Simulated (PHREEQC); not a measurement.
Predominance of As at 40 °C: total As 0.0002 mol/kgw, in an inert sodium salt; pH is set by adding NaOH or an inert acid, and the ionic strength runs from 0.10 to 0.56 mol/kgw over the map. No CO2 enters from the air. The second axis is pe, inside the stability field of water, with full redox equilibrium. Solids allowed: Arsenolite, As_native. Others were left out.  Each point names the form that holds most of the As.

Computed with PHREEQC (ion-association model, wateq4f.dat).

Problem. Which form predominates at each of these points? (1) pH 9, pe 6.5 (Eh 0.40 V); (2) pH 1, pe 12.5 (Eh 0.78 V); (3) pH 13, pe -4 (Eh -0.25 V); (4) pH 3, pe 2 (Eh 0.12 V); (5) pH 5, pe 12.5 (Eh 0.78 V); (6) pH 1, pe 5 (Eh 0.31 V); (7) pH 13, pe 5 (Eh 0.31 V).

Solution. (1) HAsO4-2; (2) H3AsO4 (aq); (3) AsO4-3; (4) H3AsO3 (aq); (5) H2AsO4-; (6) H3AsO3 (aq); (7) AsO4-3.

Phases and species missing from the database can't appear, and slow reactions may keep a real system off this map. At this temperature some constants are extrapolated from 25 °C, and those without enthalpy data are left unchanged.
